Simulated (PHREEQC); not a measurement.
2.4 g of hydrous ferric oxide (600 m²/g; 0.2 weak and 0.005 strong sites per Fe, Dzombak-Morel constants, diffuse double layer) in 1 kg of water with 0.05 mol/kgw of an inert sodium salt and 0.05 mmol/kgw CuSO4, at 25 °C; the pH is set by adding NaOH or the inert anion's acid. Oxygen alone is held at its pressure in air (log pO2 = -0.68). The system is closed to CO2. Precipitation was switched off in this run.

Equilibrium calculation in PHREEQC: ion-association model, wateq4f.dat.

| pH | S sorbed (%) | Cu sorbed (%) | surface charge σ (C/m²) | surface potential ψ (mV) |
|---|---|---|---|---|
| 3 | 100.0 | 0.3 | 0.351 | 167 |
| 3.67 | 100.0 | 5.5 | 0.319 | 163 |
| 4.33 | 99.9 | 46.9 | 0.256 | 152 |
| 5 | 99.7 | 92.4 | 0.179 | 134 |
| 5.67 | 98.4 | 99.4 | 0.114 | 111 |
| 6.33 | 89.5 | 100.0 | 0.066 | 85 |
| 7 | 46.3 | 100.0 | 0.034 | 55 |
| 7.67 | 6.5 | 100.0 | 0.012 | 23 |
| 8.33 | 0.5 | 100.0 | -0.005 | -10 |
| 9 | 0.0 | 100.0 | -0.025 | -44 |
| 9.67 | 0.0 | 100.0 | -0.054 | -75 |
| 10.33 | 0.0 | 100.0 | -0.096 | -103 |
| 11 | 0.0 | 100.0 | -0.157 | -127 |

Complexes and solids missing from the database can't appear. The database's constant for dissolved Cu(OH)2 is higher than later reviews accept. The oxide is taken as insoluble; below pH 4 it would dissolve.
